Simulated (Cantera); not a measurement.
A freely propagating, adiabatic, planar premixed flame of 5.06 % CH₄, 4.15 % C₂H₆, 19.0 % O₂, 71.4 % N₂, 0.461 % CO₂, equivalence ratio 1.3, unburnt at 575 K and 75000 Pa; mixture-averaged transport, grid criteria slope 0.08 and curve 0.16, no radiation.

Model: GRI-Mech 3.0 (53 species, 325 reactions), integrated in Cantera. Burning velocities carry a grid error of a few per cent, more on coarse grids.

Q: Predict: laminar burning velocity; thermal thickness; peak x(H₂O₂); peak x(CH₂O); peak x(CO).

A: 
```
Property                     Value
------------------------  --------
laminar burning velocity  110 cm/s
thermal thickness         0.433 mm
peak x(H₂O₂)               3.70e-5
peak x(CH₂O)               0.00189
peak x(CO)                  0.0843
```
